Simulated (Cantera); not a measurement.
A Cantera script and its output.

```python
import numpy as np
import cantera as ct

gas = ct.Solution("gri30.yaml")
gas.TPX = 1025, 1100000, {'C2H4': 0.0084, 'O2': 0.016, 'N2': 1}
reactor = ct.IdealGasConstPressureReactor(gas, energy="off", clone=False)
net = ct.ReactorNet([reactor])
net.rtol, net.atol = 1e-08, 1e-18
show = ['C2H4', 'O2', 'H2', 'H', 'O', 'CH4']
times = np.geomspace(0.0001, 60, 14)

steps = ct.SolutionArray(gas, extra=["t"])
rows = []
print(f"{'t/s':>10s}{'T/K':>9s}{'P/Pa':>11s}" + "".join(f"{s:>11s}" for s in show))
for t in times:
    while net.time < t:
        t_next = net.step()
        steps.append(gas.state, t=t_next)
    rows.append([np.interp(t, steps.t, y) for y in (steps.T, steps.P, *steps(*show).X.T)])
    print(f"{t:10.3e}{rows[-1][0]:9.1f}{rows[-1][1]:11.4g}" + "".join(f"{x:11.3e}" for x in rows[-1][2:]))
rate = np.gradient(steps.T, steps.t)
print("integrator steps:", len(steps.t))
if steps.T.max() > steps.T[0] + 200:
    print(f"time of steepest temperature rise: {steps.t[rate.argmax()]:.4e} s")
gas.TPX = 1025, 1100000, {'C2H4': 0.0084, 'O2': 0.016, 'N2': 1}
gas.equilibrate("TP")
print(f"equilibrium (TP): T = {gas.T:.1f} K  " + "  ".join(f"{s} {gas[s].X[0]:.3e}" for s in show))
```

Output:

```
       t/s      T/K       P/Pa       C2H4         O2         H2          H          O        CH4
 1.000e-04   1025.0    1.1e+06  8.200e-03  1.562e-02  3.666e-11  3.109e-17  6.227e-18  2.711e-16
 2.783e-04   1025.0    1.1e+06  8.200e-03  1.562e-02  1.020e-10  3.497e-17  7.283e-18  1.954e-15
 7.744e-04   1025.0    1.1e+06  8.200e-03  1.562e-02  2.839e-10  4.266e-17  9.131e-18  1.212e-14
 2.155e-03   1025.0    1.1e+06  8.200e-03  1.562e-02  7.900e-10  5.488e-17  1.100e-17  5.835e-14
 5.996e-03   1025.0    1.1e+06  8.200e-03  1.562e-02  2.198e-09  8.202e-17  1.324e-17  2.204e-13
 1.669e-02   1025.0    1.1e+06  8.200e-03  1.562e-02  6.117e-09  1.753e-16  2.057e-17  8.452e-13
 4.643e-02   1025.0    1.1e+06  8.200e-03  1.562e-02  1.702e-08  6.641e-16  5.902e-17  4.683e-12
 1.292e-01   1025.0    1.1e+06  8.200e-03  1.562e-02  4.741e-08  9.719e-15  7.775e-16  8.629e-11
 3.596e-01   1025.0    1.1e+06  6.028e-04  3.594e-04  1.570e-03  5.837e-08  1.326e-09  2.265e-04
 1.001e+00   1025.0    1.1e+06  4.439e-04  1.391e-05  1.657e-03  7.395e-09  1.905e-11  3.428e-04
 2.784e+00   1025.0    1.1e+06  4.290e-04  2.025e-06  1.685e-03  1.814e-09  7.945e-13  3.612e-04
 7.748e+00   1025.0    1.1e+06  4.217e-04  3.162e-07  1.711e-03  8.452e-10  6.150e-14  3.668e-04
 2.156e+01   1025.0    1.1e+06  4.134e-04  1.109e-08  1.753e-03  6.756e-10  2.264e-15  3.708e-04
 6.000e+01   1025.0    1.1e+06  4.052e-04  1.668e-12  1.843e-03  6.816e-10  9.656e-17  3.781e-04
integrator steps: 2615
equilibrium (TP): T = 1025.0 K  C2H4 7.023e-13  O2 1.587e-21  H2 9.412e-03  H 1.283e-10  O 3.989e-21  CH4 2.349e-06
```

Model: GRI-Mech 3.0 (53 species, 325 reactions), integrated in Cantera. GRI-Mech 3.0 was tuned for natural gas; its chemistry of ethylene as a main component is partial and can be far from experiment.
